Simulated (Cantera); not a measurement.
Input (Python, Cantera):

```python
import numpy as np
import cantera as ct

gas = ct.Solution("gri30.yaml")
gas.TPX = 1600, 100000, {'C2H4': 1, 'O2': 3, 'N2': 11.3}
reactor = ct.IdealGasReactor(gas, energy="on", clone=False)
net = ct.ReactorNet([reactor])
net.rtol, net.atol = 1e-08, 1e-16
show = ['C2H4', 'O2', 'CH3', 'CH2O', 'NO']
times = np.geomspace(5e-06, 0.6, 10)

steps = ct.SolutionArray(gas, extra=["t"])
rows = []
print(f"{'t/s':>10s}{'T/K':>9s}{'P/Pa':>11s}" + "".join(f"{s:>11s}" for s in show))
for t in times:
    while net.time < t:
        t_next = net.step()
        steps.append(gas.state, t=t_next)
    rows.append([np.interp(t, steps.t, y) for y in (steps.T, steps.P, *steps(*show).X.T)])
    print(f"{t:10.3e}{rows[-1][0]:9.1f}{rows[-1][1]:11.4g}" + "".join(f"{x:11.3e}" for x in rows[-1][2:]))
rate = np.gradient(steps.T, steps.t)
print("integrator steps:", len(steps.t))
if steps.T.max() > steps.T[0] + 200:
    print(f"time of steepest temperature rise: {steps.t[rate.argmax()]:.4e} s")
gas.TPX = 1600, 100000, {'C2H4': 1, 'O2': 3, 'N2': 11.3}
gas.equilibrate("UV")
print(f"equilibrium (UV): T = {gas.T:.1f} K  " + "  ".join(f"{s} {gas[s].X[0]:.3e}" for s in show))
```

Result:

```
       t/s      T/K       P/Pa       C2H4         O2        CH3       CH2O         NO
 5.000e-06   1599.9      1e+05  6.534e-02  1.961e-01  5.774e-07  2.550e-07  7.907e-15
 1.834e-05   1702.0  1.076e+05  4.882e-02  1.777e-01  1.635e-03  2.271e-03  1.059e-08
 6.725e-05   2975.0  2.008e+05  1.949e-22  3.292e-02  7.884e-14  8.597e-10  2.414e-03
 2.466e-04   3017.9  2.028e+05  3.214e-22  2.902e-02  1.119e-13  9.916e-10  1.122e-02
 9.044e-04   3012.3  2.023e+05  3.422e-22  2.727e-02  1.154e-13  1.008e-09  1.618e-02
 3.317e-03   3012.2  2.023e+05  3.426e-22  2.724e-02  1.154e-13  1.008e-09  1.626e-02
 1.216e-02   3012.2  2.023e+05  3.426e-22  2.724e-02  1.154e-13  1.008e-09  1.626e-02
 4.461e-02   3012.2  2.023e+05  3.426e-22  2.724e-02  1.154e-13  1.008e-09  1.626e-02
 1.636e-01   3012.2  2.023e+05  3.426e-22  2.724e-02  1.154e-13  1.008e-09  1.626e-02
 6.000e-01   3012.2  2.023e+05  3.426e-22  2.724e-02  1.154e-13  1.008e-09  1.626e-02
integrator steps: 1548
time of steepest temperature rise: 2.2109e-05 s
equilibrium (UV): T = 3012.2 K  C2H4 3.787e-22  O2 2.724e-02  CH3 1.560e-13  CH2O 1.008e-09  NO 1.626e-02
```

Model: GRI-Mech 3.0 (53 species, 325 reactions), integrated in Cantera. GRI-Mech 3.0 was tuned for natural gas; its chemistry of ethylene as a main component is partial and can be far from experiment. Above 3000 K some thermodynamic fits are extrapolated.
